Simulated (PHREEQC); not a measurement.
PHREEQC input (ion-association model, wateq4f.dat):

```
SOLUTION 1
  temp 25
  units mmol/kgw
  pH 7 charge
  Li 1.1
  B 1.3
  C(4) 28
  K 56
END
```

Output (species under 1e-10 mol/kgw left out):

```
Initial solution 1.

-----------------------------Solution composition------------------------------

	Elements           Molality       Moles

	B                 1.300e-03   1.300e-03
	C(4)              2.800e-02   2.800e-02
	K                 5.600e-02   5.600e-02
	Li                1.100e-03   1.100e-03

----------------------------Description of solution----------------------------

                                       pH  =  11.149      Charge balance
                                       pe  =   4.000
                        Activity of water  =   0.999
                 Ionic strength (mol/kgw)  =   8.309e-02
                       Mass of water (kg)  =   1.000e+00
                 Total alkalinity (eq/kg)  =   5.710e-02
                       Total CO2 (mol/kg)  =   2.800e-02
                       Temperature (°C)  =  25.00
                  Electrical balance (eq)  =  -7.676e-17
 Percent error, 100*(Cat-|An|)/(Cat+|An|)  =  -0.00
                               Iterations  =   9
                                  Total H  = 1.110189e+02
                                  Total O  = 5.559594e+01

----------------------------Distribution of species----------------------------

                                               Log       Log       Log    mole V
   Species          Molality    Activity  Molality  Activity     Gamma  cm³/mol

   OH-             1.818e-03   1.410e-03    -2.740    -2.851    -0.110     (0)
   H2O             5.551e+01   9.985e-01     1.744    -0.001     0.000     18.07
B             1.300e-03
   H2BO3-          1.288e-03   9.797e-04    -2.890    -3.009    -0.119     (0)
   H3BO3           1.184e-05   1.207e-05    -4.927    -4.918     0.008     (0)
C(4)          2.800e-02
   CO3-2           2.599e-02   1.061e-02    -1.585    -1.974    -0.389     (0)
   HCO3-           2.006e-03   1.604e-03    -2.698    -2.795    -0.097     (0)
   CO2             2.511e-08   2.560e-08    -7.600    -7.592     0.008     (0)
K             5.600e-02
   K+              5.600e-02   4.355e-02    -1.252    -1.361    -0.109     (0)
Li            1.100e-03
   Li+             1.100e-03   8.864e-04    -2.959    -3.052    -0.094     (0)

------------------------------Saturation indices-------------------------------

  Phase               SI** log IAP   log K(298 K,   1 atm)

  CO2(g)           -6.12     -7.59   -1.47  CO2
  H2(g)           -30.30    -33.45   -3.15  H2
  H2O(g)           -1.51     -0.00    1.51  H2O
  O2(g)           -22.59    -25.48   -2.89  O2

**For a gas, SI = log10(fugacity). Fugacity = pressure * phi / 1 atm.
  For ideal gases, phi = 1.
```

Precipitation was switched off in this run. Complexes and solids missing from the database can't appear. Rows of some solids may be left out of the saturation table. The pe isn't typed and stays at its default of 4, so the indices of metals, sulfur and redox gases mean little.
